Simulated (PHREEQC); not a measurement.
PHREEQC input (ion-association model, phreeqc.dat):

```
SOLUTION 1
  temp 25
  units mol/kgw
  pH 7 charge
  S(6) 0.1042
  Cu(2) 0.0052
END
```

Output (species under 1e-10 mol/kgw left out):

```
Initial solution 1.

-----------------------------Solution composition------------------------------

	Elements           Molality       Moles

	Cu(2)             5.200e-03   5.200e-03
	S(6)              1.042e-01   1.042e-01

----------------------------Description of solution----------------------------

                                       pH  =   1.026      Charge balance
                                       pe  =   4.000
    Specific Conductance (µS/cm,  25°C)  = 38658
                        Density (g/cm³)  =   1.00397
                               Volume (L)  =   1.00654
                        Activity of water  =   0.996
                 Ionic strength (mol/kgw)  =   1.476e-01
                       Mass of water (kg)  =   1.000e+00
                 Total alkalinity (eq/kg)  =  -1.980e-01
                       Temperature (°C)  =  25.00
                  Electrical balance (eq)  =  -4.522e-11
 Percent error, 100*(Cat-|An|)/(Cat+|An|)  =  -0.00
                               Iterations  =   8
                                  Total H  = 1.112104e+02
                                  Total O  = 5.592302e+01

----------------------------Distribution of species----------------------------

                                               Log       Log       Log    mole V
   Species          Molality    Activity  Molality  Activity     Gamma  cm³/mol

   H+              1.163e-01   9.415e-02    -0.934    -1.026    -0.092      0.00
   H2O             5.551e+01   9.962e-01     1.744    -0.002     0.000     18.07
Cu(2)         5.200e-03
   Cu+2            3.514e-03   1.258e-03    -2.454    -2.900    -0.446    -25.85
   CuSO4           1.686e-03   1.744e-03    -2.773    -2.759     0.015     13.09
   CuOH+           1.797e-10   1.331e-10    -9.745    -9.876    -0.130     (0)
S(6)          1.042e-01
   HSO4-           8.171e-02   6.213e-02    -1.088    -1.207    -0.119     40.60
   SO4-2           2.081e-02   6.787e-03    -1.682    -2.168    -0.486     15.84
   CuSO4           1.686e-03   1.744e-03    -2.773    -2.759     0.015     13.09

------------------------------Saturation indices-------------------------------

  Phase               SI** log IAP   log K(298 K,   1 atm)

  H2(g)           -10.10    -13.20   -3.10  H2
  H2O(g)           -1.50     -0.00    1.50  H2O
  O2(g)           -63.09    -65.98   -2.89  O2

**For a gas, SI = log10(fugacity). Fugacity = pressure * phi / 1 atm.
  For ideal gases, phi = 1.
```

This is a speciation only: nothing precipitates in the calculation. Rows of some solids may be left out of the saturation table. The pe isn't typed and stays at its default of 4, so the indices of metals, sulfur and redox gases mean little.
